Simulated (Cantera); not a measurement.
Cantera with NASA thermochemical tables; ideal gases at 1 bar, condensed phases pure. Values are per mole of reaction as written; species without (g) are pure solids or liquids, kept so even where they would boil at 1 bar.

2 Na(g) + S + 2 NO2(g) ⇌ Na2SO4 + N2(g)

| T (K) | ΔH° (kJ) | ΔS° (J/K) | ΔG° (kJ) | log10 K | condensed phases |
|---|---|---|---|---|---|
| 300 | ? | ? | ? | ? | S(s), Na2SO4(s) |
| 575 | -1655.6 | -448.1 | -1398.0 | 126.99 | S(l), Na2SO4(s) |
| 625 | -1653.8 | -445.1 | -1375.7 | 114.97 | S(l), Na2SO4(s) |
| 675 | ? | ? | ? | ? | S(l), Na2SO4(s) |
| 725 | -1649.8 | -439.1 | -1331.4 | 95.92 | S(l), Na2SO4(s) |
| 775 | ? | ? | ? | ? | S(l), Na2SO4(s) |
| 825 | -1645.3 | -433.3 | -1287.8 | 81.54 | S(l), Na2SO4(s) |
| 875 | -1643.0 | -430.6 | -1266.2 | 75.59 | S(l), Na2SO4(s) |
| 925 | ? | ? | ? | ? | S(l), Na2SO4(s) |
| 975 | -1638.2 | -425.5 | -1223.4 | 65.54 | S(l), Na2SO4(s) |

### Question
Fill in the missing entries.

### Answer

- 300, ΔH° (kJ): -1670.8
- 300, ΔS° (J/K): -478.5
- 300, ΔG° (kJ): -1527.2
- 300, log10 K: 265.90
- 675, ΔH° (kJ): -1651.9
- 675, ΔS° (J/K): -442.1
- 675, ΔG° (kJ): -1353.5
- 675, log10 K: 104.73
- 775, ΔH° (kJ): -1647.6
- 775, ΔS° (J/K): -436.2
- 775, ΔG° (kJ): -1309.5
- 775, log10 K: 88.26
- 925, ΔH° (kJ): -1640.7
- 925, ΔS° (J/K): -428.0
- 925, ΔG° (kJ): -1244.8
- 925, log10 K: 70.29
